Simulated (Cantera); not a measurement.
Cantera run, input and output.

```python
import numpy as np
import cantera as ct

gas = ct.Solution("gri30.yaml")
gas.TPX = 1050, 1000000, {'C2H6': 0.021, 'O2': 0.042, 'N2': 1}
reactor = ct.IdealGasConstPressureReactor(gas, energy="off", clone=False)
net = ct.ReactorNet([reactor])
net.rtol, net.atol = 1e-08, 1e-18
show = ['C2H6', 'O2', 'C2H', 'CO', 'H', 'NO']
times = np.geomspace(4e-05, 3, 9)

steps = ct.SolutionArray(gas, extra=["t"])
rows = []
print(f"{'t/s':>10s}{'T/K':>9s}{'P/Pa':>11s}" + "".join(f"{s:>11s}" for s in show))
for t in times:
    while net.time < t:
        t_next = net.step()
        steps.append(gas.state, t=t_next)
    rows.append([np.interp(t, steps.t, y) for y in (steps.T, steps.P, *steps(*show).X.T)])
    print(f"{t:10.3e}{rows[-1][0]:9.1f}{rows[-1][1]:11.4g}" + "".join(f"{x:11.3e}" for x in rows[-1][2:]))
rate = np.gradient(steps.T, steps.t)
print("integrator steps:", len(steps.t))
if steps.T.max() > steps.T[0] + 200:
    print(f"time of steepest temperature rise: {steps.t[rate.argmax()]:.4e} s")
gas.TPX = 1050, 1000000, {'C2H6': 0.021, 'O2': 0.042, 'N2': 1}
gas.equilibrate("TP")
print(f"equilibrium (TP): T = {gas.T:.1f} K  " + "  ".join(f"{s} {gas[s].X[0]:.3e}" for s in show))
```

Output:

```
       t/s      T/K       P/Pa       C2H6         O2        C2H         CO          H         NO
 4.000e-05   1050.0      1e+06  1.976e-02  3.951e-02  7.465e-31  6.180e-15  2.312e-12  1.816e-23
 1.627e-04   1050.0      1e+06  1.976e-02  3.951e-02  1.227e-28  2.994e-13  5.134e-12  1.979e-22
 6.620e-04   1050.0      1e+06  1.976e-02  3.951e-02  8.310e-27  1.159e-11  9.411e-12  1.464e-21
 2.693e-03   1050.0      1e+06  1.975e-02  3.951e-02  1.336e-24  5.879e-10  2.444e-11  2.378e-20
 1.095e-02   1050.0      1e+06  1.973e-02  3.950e-02  1.408e-21  4.360e-08  8.547e-11  1.018e-18
 4.456e-02   1050.0      1e+06  1.909e-02  3.917e-02  1.598e-17  4.529e-06  5.727e-10  3.423e-17
 1.813e-01   1050.0      1e+06  2.228e-04  4.697e-05  2.422e-14  2.546e-02  1.870e-08  1.381e-11
 7.375e-01   1050.0      1e+06  2.006e-04  2.278e-06  4.404e-15  2.561e-02  3.609e-09  8.544e-12
 3.000e+00   1050.0      1e+06  1.837e-04  1.398e-08  3.538e-15  2.561e-02  2.463e-09  9.749e-12
integrator steps: 2867
equilibrium (TP): T = 1050.0 K  C2H6 1.426e-11  O2 5.212e-21  C2H 2.612e-25  CO 2.184e-02  H 4.828e-10  NO 8.966e-15
```

Model: GRI-Mech 3.0 (53 species, 325 reactions), integrated in Cantera. The temperature is held fixed by assumption; the heat of reaction is taken as removed at once.
